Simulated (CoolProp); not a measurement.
The fluid at 473.1 K and 1.2 MPa flows at 0.56 m/s in a round tube of 20 mm bore and 1.5 µm roughness, fully developed (64/Re and Nu = 3.66 if laminar; Colebrook and Gnielinski if turbulent). The same conditions are run with several fluids, on thermodynamics alone (safety and materials aside).

Values from CoolProp's reference Helmholtz-energy equation of state of each fluid (n-decane: Lemmon 2006; n-nonane: Lemmon 2006; n-dodecane: Lemmon 2004; p-xylene: Zhou 2012; toluene: Lemmon 2006).

| fluid | Reynolds number | Darcy friction factor | pressure drop (Pa/m) | heat-transfer coefficient (W/(m² K)) | mass flow (kg/h) |
|---|---|---|---|---|---|
| n-decane | … | 0.0225 | 103 | … | 369 |
| n-nonane | 42600 | 0.0219 | 96.8 | 1110 | … |
| n-dodecane | 30400 | 0.0236 | 113 | 1030 | 387 |
| p-xylene | 53200 | 0.0209 | 113 | 1200 | 436 |
| toluene | 54600 | … | 110 | 1200 | 429 |

Complete the blanks.


- n-decane, Reynolds number: 37800
- n-decane, heat-transfer coefficient (W/(m² K)): 1070
- n-nonane, mass flow (kg/h): 357
- toluene, Darcy friction factor: 0.0208

Transport values come from each fluid's own correlations.
